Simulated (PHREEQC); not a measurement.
Part of a PHREEQC output (ion-association model, phreeqc.dat) (species under 1e-09 mol/kgw left out):

```
Initial solution 1.

-----------------------------Solution composition------------------------------

	Elements           Molality       Moles

	Cu(2)             2.000e-01   2.000e-01
	Mn(2)             8.900e-04   8.900e-04
	N(5)              8.300e-02   8.300e-02
	S(6)              2.009e-01   2.009e-01

----------------------------Description of solution----------------------------

                                       pH  =   1.593      Charge balance
                                       pe  =   4.000
    Specific Conductance (µS/cm,  25°C)  = 26908
                        Density (g/cm³)  =   1.03036
                               Volume (L)  =   1.00673
                        Activity of water  =   0.993
                 Ionic strength (mol/kgw)  =   4.589e-01
                       Mass of water (kg)  =   1.000e+00
                 Total alkalinity (eq/kg)  =  -8.300e-02
                       Temperature (°C)  =  25.00
                  Electrical balance (eq)  =   4.045e-13
 Percent error, 100*(Cat-|An|)/(Cat+|An|)  =   0.00
                               Iterations  =  13
                                  Total H  = 1.110954e+02
                                  Total O  = 5.655878e+01

----------------------------Distribution of species----------------------------

                                               Log       Log       Log    mole V
   Species          Molality    Activity  Molality  Activity     Gamma  cm³/mol

   H+              3.323e-02   2.550e-02    -1.478    -1.593    -0.115      0.00
   H2O             5.551e+01   9.926e-01     1.744    -0.003     0.000     18.07
Cu(2)         2.000e-01
   Cu+2            1.183e-01   3.028e-02    -0.927    -1.519    -0.592    -25.47
   CuSO4           8.170e-02   9.080e-02    -1.088    -1.042     0.046     13.09
   CuOH+           1.796e-08   1.179e-08    -7.746    -7.929    -0.183     (0)
Mn(2)         8.900e-04
   Mn+2            5.549e-04   1.420e-04    -3.256    -3.848    -0.592    -16.75
   MnSO4           3.337e-04   3.709e-04    -3.477    -3.431     0.046     22.54
   Mn(NO3)2        1.350e-06   1.500e-06    -5.870    -5.824     0.046     41.04
N(5)          8.300e-02
   NO3-            8.300e-02   5.151e-02    -1.081    -1.288    -0.207     30.14
   Mn(NO3)2        1.350e-06   1.500e-06    -5.870    -5.824     0.046     41.04
S(6)          2.009e-01
   CuSO4           8.170e-02   9.080e-02    -1.088    -1.042     0.046     13.09
   SO4-2           6.909e-02   1.469e-02    -1.161    -1.833    -0.673     16.95
   HSO4-           4.977e-02   3.641e-02    -1.303    -1.439    -0.136     40.85
   MnSO4           3.337e-04   3.709e-04    -3.477    -3.431     0.046     22.54

------------------------------Saturation indices-------------------------------

  Phase               SI** log IAP   log K(298 K,   1 atm)

  H2(g)           -11.24    -14.34   -3.10  H2
  H2O(g)           -1.51     -0.00    1.50  H2O
  Hausmannite     -51.84      9.19   61.03  Mn3O4
  Manganite       -20.41      4.93   25.34  MnOOH
  O2(g)           -60.82    -63.71   -2.89  O2
  Pyrochroite     -15.87     -0.67   15.20  Mn(OH)2
  Pyrolusite      -30.86     10.52   41.38  MnO2:H2O

**For a gas, SI = log10(fugacity). Fugacity = pressure * phi / 1 atm.
  For ideal gases, phi = 1.
```

**Question.** What share of the Cu does its main species hold, and what mean charge does dissolved Cu carry?

**Answer.** Cu+2 holds 59 % of the Cu; over all its species the charge per Cu is 1.18.

No solid was allowed to form. Rows of some solids may be left out of the saturation table. The pe isn't typed and stays at its default of 4, so the indices of metals, sulfur and redox gases mean little.
